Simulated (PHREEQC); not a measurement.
Synthetic water in mg/L, 20 °C, pH 8.38, pe 0.5:

```tsv
constituent	mg/L
Na	1620
K	40
Ca	118
Mg	415
Cl	3930
S(6) as SO4	195
Alkalinity as HCO3	98.4
Si as SiO2	2.39
Fe(2)	0.858
Ba	2.75
```

Valence states are taken as typed.

All values are PHREEQC results (ion-association model, phreeqc.dat), not measurements.

Precipitation was switched off in this run.

Order these S species by the share of S that they hold, largest first: KSO4-, CaSO4, SO4-2, MgSO4, NaSO4-.

SO4-2 (62 %), MgSO4 (27 %), NaSO4- (7.3 %), CaSO4 (3.6 %), KSO4- (0.13 %)

Order these Fe species by the share of Fe that they hold, largest first: FeCO3, FeHCO3+, FeSO4, FeCl+, Fe+2.

Fe+2 (81 %), FeCO3 (6.9 %), FeCl+ (4.5 %), FeHCO3+ (3.8 %), FeSO4 (2.0 %)

The pH is 8.38 and the ionic strength 0.134 mol/kgw. The solution is supersaturated, for example in Barite, Siderite, so a real one may precipitate; this is no full list.
